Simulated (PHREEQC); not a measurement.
PHREEQC input (ion-association model, phreeqc.dat):

```
SOLUTION 1
  temp 20
  units mol/kgw
  pH 7 charge
  F 0.0195
  N(-3) 0.0032
  Li 0.0048
  S(6) 0.0019
END
```

Output (species under 1e-12 mol/kgw left out):

```
Initial solution 1.

-----------------------------Solution composition------------------------------

	Elements           Molality       Moles

	F                 1.950e-02   1.950e-02
	Li                4.800e-03   4.800e-03
	N(-3)             3.200e-03   3.200e-03
	S(6)              1.900e-03   1.900e-03

----------------------------Description of solution----------------------------

                                       pH  =   2.757      Charge balance
                                       pe  =   4.000
    Specific Conductance (µS/cm,  20°C)  = 1383
                        Density (g/cm³)  =   0.99862
                               Volume (L)  =   1.00204
                        Activity of water  =   0.999
                 Ionic strength (mol/kgw)  =   1.151e-02
                       Mass of water (kg)  =   1.000e+00
                 Total alkalinity (eq/kg)  =  -1.530e-02
                       Temperature (°C)  =  20.00
                  Electrical balance (eq)  =   8.044e-13
 Percent error, 100*(Cat-|An|)/(Cat+|An|)  =   0.00
                               Iterations  =   7
                                  Total H  = 1.110405e+02
                                  Total O  = 5.551382e+01

----------------------------Distribution of species----------------------------

                                               Log       Log       Log    mole V
   Species          Molality    Activity  Molality  Activity     Gamma  cm³/mol

   H+              1.925e-03   1.750e-03    -2.716    -2.757    -0.041      0.00
   OH-             4.369e-12   3.909e-12   -11.360   -11.408    -0.048     -4.25
   H2O             5.551e+01   9.995e-01     1.744    -0.000     0.000     18.05
F             1.950e-02
   HF              1.291e-02   1.294e-02    -1.889    -1.888     0.001     12.26
   F-              6.022e-03   5.388e-03    -2.220    -2.269    -0.048     -1.32
   HF2-            2.860e-04   2.565e-04    -3.544    -3.591    -0.047     21.88
Li            4.800e-03
   Li+             4.777e-03   4.309e-03    -2.321    -2.366    -0.045     -1.20
   LiSO4-          2.254e-05   2.027e-05    -4.647    -4.693    -0.046     (0)
N(-3)         3.200e-03
   NH4+            3.156e-03   2.814e-03    -2.501    -2.551    -0.050     17.85
   NH4SO4-         4.356e-05   3.907e-05    -4.361    -4.408    -0.047     36.10
   NH3             6.378e-10   6.395e-10    -9.195    -9.194     0.001     24.19
S(6)          1.900e-03
   SO4-2           1.650e-03   1.078e-03    -2.782    -2.968    -0.185     14.07
   HSO4-           1.838e-04   1.648e-04    -3.736    -3.783    -0.047     39.98
   NH4SO4-         4.356e-05   3.907e-05    -4.361    -4.408    -0.047     36.10
   LiSO4-          2.254e-05   2.027e-05    -4.647    -4.693    -0.046     (0)

------------------------------Saturation indices-------------------------------

  Phase               SI** log IAP   log K(293 K,   1 atm)

  H2(g)           -13.55    -16.64   -3.09  H2
  H2O(g)           -1.63     -0.00    1.63  H2O
  NH3(g)          -11.10     -9.19    1.90  NH3
  O2(g)           -57.88    -60.74   -2.85  O2

**For a gas, SI = log10(fugacity). Fugacity = pressure * phi / 1 atm.
  For ideal gases, phi = 1.
```

This is a speciation only: nothing precipitates in the calculation. Complexes and solids missing from the database can't appear. Rows of some solids may be left out of the saturation table. The pe isn't typed and stays at its default of 4, so the indices of metals, sulfur and redox gases mean little.
